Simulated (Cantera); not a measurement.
Reactions in the system C-Cl-Fe

Cantera with NASA thermochemical tables; ideal gases at 1 bar, condensed phases pure. Values are per mole of reaction as written; species without (g) are pure solids or liquids, kept so even where they would boil at 1 bar.

3 Cl₂(g) + 2 Fe ⇌ 2 FeCl₃(g)

```csv
T (K),ΔH° (kJ),ΔS° (J/K),ΔG° (kJ),log10 K
350,-506.1,-35.1,-493.8,73.70
400,-506.2,-35.2,-492.1,64.26
450,-506.3,-35.5,-490.3,56.91
500,-506.6,-36.1,-488.5,51.04
550,-506.9,-36.8,-486.7,46.22
600,-507.4,-37.5,-484.9,42.21
650,-507.9,-38.4,-483.0,38.81
700,-508.6,-39.4,-481.0,35.89
750,-509.4,-40.5,-479.0,33.36
```

C + 4 FeCl₃ ⇌ CCl₄(g) + 4 FeCl₂

```
T (K)  ΔH° (kJ)  ΔS° (J/K)  ΔG° (kJ)  log10 K                 condensed phases
-----  --------  ---------  --------  -------  -------------------------------
350       134.0      205.5      62.1    -9.27  C(graphite), FeCl₃(s), FeCl₂(s)
400       133.0      202.8      51.9    -6.78  C(graphite), FeCl₃(s), FeCl₂(s)
450       131.1      198.2      41.9    -4.86  C(graphite), FeCl₃(s), FeCl₂(s)
500       128.0      191.9      32.1    -3.35  C(graphite), FeCl₃(s), FeCl₂(s)
550       124.2      184.6      22.7    -2.15  C(graphite), FeCl₃(s), FeCl₂(s)
600       -53.0     -122.5      20.5    -1.79  C(graphite), FeCl₃(l), FeCl₂(s)
650       -58.9     -132.0      26.9    -2.16  C(graphite), FeCl₃(l), FeCl₂(s)
700       -64.7     -140.6      33.7    -2.52  C(graphite), FeCl₃(l), FeCl₂(s)
750       -70.4     -148.4      40.9    -2.85  C(graphite), FeCl₃(l), FeCl₂(s)
```
